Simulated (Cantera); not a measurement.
A perfectly stirred reactor is fed with 10.1 % C2H4, 18.9 % O2, 71.0 % N2, equivalence ratio 1.6, at 19.7 atm; it is adiabatic with a 498 K inlet, and is followed from long to short residence time, starting on the burning branch (τ in s: 0.021, 0.0097, 0.0045, 0.0021, 0.00098, 0.00046, 0.00021, 0.0001, 4.7e-05, 2.2e-05, 1e-05).

Cantera simulation using GRI-Mech 3.0 (53 species, 325 reactions); the numbers are that mechanism's predictions, not measurements. GRI-Mech 3.0 was tuned for natural gas; its chemistry of ethylene as a main component is partial and can be far from experiment. The pressure lies above the range GRI-Mech 3.0 was tuned for (to about 10 atm).

Predict: blow-out, bracketed by the residence times tried; x(C2H4) at τ = 21.0 ms; x(O2) at τ = 21.0 ms; x(H2) at τ = 21.0 ms; x(NO) at τ = 21.0 ms; x(H2O) at τ = 21.0 ms; x(C2H4) at τ = 0.460 ms; x(O2) at τ = 0.460 ms; x(H2) at τ = 0.460 ms; x(NO) at τ = 0.460 ms; x(H2O) at τ = 0.460 ms.


```json
{
  "blow_out_bracketed_by_the_residence_times_tried": "burning at 10.0 µs, the shortest tried",
  "x(C2H4) at τ = 21.0 ms": "3.08e-6",
  "x(O2) at τ = 21.0 ms": "3.25e-5",
  "x(H2) at τ = 21.0 ms": "0.0645",
  "x(NO) at τ = 21.0 ms": "7.58e-5",
  "x(H2O) at τ = 21.0 ms": "0.116",
  "x(C2H4) at τ = 0.460 ms": "9.06e-5",
  "x(O2) at τ = 0.460 ms": "0.000927",
  "x(H2) at τ = 0.460 ms": "0.0556",
  "x(NO) at τ = 0.460 ms": "0.000166",
  "x(H2O) at τ = 0.460 ms": "0.120"
}
```
